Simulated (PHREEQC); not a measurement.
Part of a PHREEQC output (ion-association model, phreeqc.dat) (species under 1e-09 mol/kgw left out):

```
Initial solution 1.

-----------------------------Solution composition------------------------------

	Elements           Molality       Moles

	Cl                1.400e-02   1.400e-02
	Cu(2)             1.300e-02   1.300e-02
	Na                4.400e-02   4.400e-02
	S(6)              3.500e-02   3.500e-02

----------------------------Description of solution----------------------------

                                       pH  =   2.241      Charge balance
                                       pe  =   4.000
    Specific Conductance (µS/cm,  35°C)  = 9825
                        Density (g/cm³)  =   0.99894
                               Volume (L)  =   1.00678
                        Activity of water  =   0.998
                 Ionic strength (mol/kgw)  =   9.327e-02
                       Mass of water (kg)  =   1.000e+00
                 Total alkalinity (eq/kg)  =  -1.400e-02
                       Temperature (°C)  =  35.00
                  Electrical balance (eq)  =  -3.783e-13
 Percent error, 100*(Cat-|An|)/(Cat+|An|)  =  -0.00
                               Iterations  =   9
                                  Total H  = 1.110264e+02
                                  Total O  = 5.564622e+01

----------------------------Distribution of species----------------------------

                                               Log       Log       Log    mole V
   Species          Molality    Activity  Molality  Activity     Gamma  cm³/mol

   H+              6.945e-03   5.735e-03    -2.158    -2.241    -0.083      0.00
   H2O             5.551e+01   9.982e-01     1.744    -0.001     0.000     18.12
Cl            1.400e-02
   Cl-             1.382e-02   1.061e-02    -1.860    -1.974    -0.114     18.53
   CuCl+           1.830e-04   1.410e-04    -3.738    -3.851    -0.113     -1.29
   CuCl2           8.736e-07   8.926e-07    -6.059    -6.049     0.009     41.14
Cu(2)         1.300e-02
   Cu+2            7.637e-03   3.074e-03    -2.117    -2.512    -0.395    -26.06
   CuSO4           5.179e-03   5.291e-03    -2.286    -2.276     0.009     14.18
   CuCl+           1.830e-04   1.410e-04    -3.738    -3.851    -0.113     -1.29
   CuCl2           8.736e-07   8.926e-07    -6.059    -6.049     0.009     41.14
   CuOH+           6.941e-09   5.351e-09    -8.159    -8.272    -0.113     (0)
Na            4.400e-02
   Na+             4.223e-02   3.319e-02    -1.374    -1.479    -0.105     -0.66
   NaSO4-          1.766e-03   1.394e-03    -2.753    -2.856    -0.103     15.87
S(6)          3.500e-02
   SO4-2           2.100e-02   7.885e-03    -1.678    -2.103    -0.425     16.61
   HSO4-           7.055e-03   5.515e-03    -2.152    -2.258    -0.107     41.09
   CuSO4           5.179e-03   5.291e-03    -2.286    -2.276     0.009     14.18
   NaSO4-          1.766e-03   1.394e-03    -2.753    -2.856    -0.103     15.87

------------------------------Saturation indices-------------------------------

  Phase               SI** log IAP   log K(308 K,   1 atm)

  H2(g)           -12.55    -15.67   -3.12  H2
  H2O(g)           -1.26     -0.00    1.26  H2O
  Halite           -5.03     -3.45    1.58  NaCl
  O2(g)           -54.95    -57.91   -2.96  O2

**For a gas, SI = log10(fugacity). Fugacity = pressure * phi / 1 atm.
  For ideal gases, phi = 1.
```

### Question
What share of the Cl does its main species hold, and what mean charge does dissolved Cl carry?

### Answer
Cl- holds 99 % of the Cl; over all its species the charge per Cl is -0.97.

Precipitation was switched off in this run. Rows of some solids may be left out of the saturation table. The pe isn't typed and stays at its default of 4, so the indices of metals, sulfur and redox gases mean little. Solids whose constants lack an enthalpy keep their 25 °C log K in the table.
